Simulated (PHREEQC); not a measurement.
A solution holds 9.7 mmol/kgw Na2SiF6, at 20 °C and 10 atm. Closed to the air; pH follows from the charge balance.

Equilibrium calculation in PHREEQC: ion-association model, phreeqc.dat.

Question: Give the saturation index SI = log(IAP/K) of Quartz (SiO2), Chalcedony (SiO2), SiO2(a) (SiO2), before anything precipitates. Which could form?

Answer: Quartz +0.81; Chalcedony +0.37; SiO2(a) -0.49. Supersaturated: Quartz, Chalcedony. (pH 3.17.)

SiF6-2 is the database's only silicon fluoride.
